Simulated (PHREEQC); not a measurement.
0.056 g of hydrous ferric oxide (600 m²/g; 0.2 weak and 0.005 strong sites per Fe, Dzombak-Morel constants, diffuse double layer) in 1 kg of water with 0.05 mol/kgw of an inert sodium salt, at 25 °C; the pH is set by adding NaOH or the inert anion's acid. O2 is buffered at 0.21 atm. The system is closed to CO2. Precipitation was switched off in this run.

Base run: PHREEQC, ion-association model, wateq4f.dat. Each further column changes one thing. The table gives surface charge σ (C/m²).

```
pH    base  background salt from 0.05 to 0.005 mol/kgw  oxide from 0.056 to 0.28 g/kgw  0.00034 mol/kgw NaAsO2 added
--  ------  ------------------------------------------  ------------------------------  ----------------------------
4    0.294                                       0.182                           0.294                         0.112
5    0.181                                       0.090                           0.181                         0.057
6    0.089                                       0.038                           0.089                         0.026
7    0.034                                       0.013                           0.034                         0.010
8    0.003                                       0.001                           0.003                         0.001
9   -0.026                                      -0.009                          -0.026                        -0.009
10  -0.074                                      -0.030                          -0.074                        -0.043
11  -0.158                                      -0.081                          -0.158                        -0.135
12  -0.281                                      -0.215                          -0.281                        -0.277
```
